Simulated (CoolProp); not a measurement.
A simple Rankine cycle with R1234ze(Z): condensing at 293.15 K, boiler at 0.488 MPa, turbine inlet 439 K, turbine efficiency 0.6, pump efficiency 0.7, no recuperator. Each further row changes one setting.

Computed with CoolProp (reference Helmholtz-energy equation of state, Akasaka 2019).

| case | thermal efficiency (%) | net work (kJ/kg) | heat in (kJ/kg) | turbine exit temperature (K) | volume ratio over the turbine |
|---|---|---|---|---|---|
| as stated | 6.0 | … | 347 | … | 3.20 |
| condensing temperature 285.15 K | 7.2 | 25.8 | … | 410.0 | … |
| boiler pressure 0.342 MPa | … | 14.9 | 348 | … | … |
| turbine efficiency 0.5 | 5.0 | 17.2 | 347 | 418.8 | 3.23 |

Task: Complete the blanks.

Result: 
- as stated, net work (kJ/kg): 20.8
- as stated, turbine exit temperature (K): 415.4
- condensing temperature 285.15 K, heat in (kJ/kg): 357
- condensing temperature 285.15 K, volume ratio over the turbine: 4.27
- boiler pressure 0.342 MPa, thermal efficiency (%): 4.3
- boiler pressure 0.342 MPa, turbine exit temperature (K): 422.7
- boiler pressure 0.342 MPa, volume ratio over the turbine: 2.25
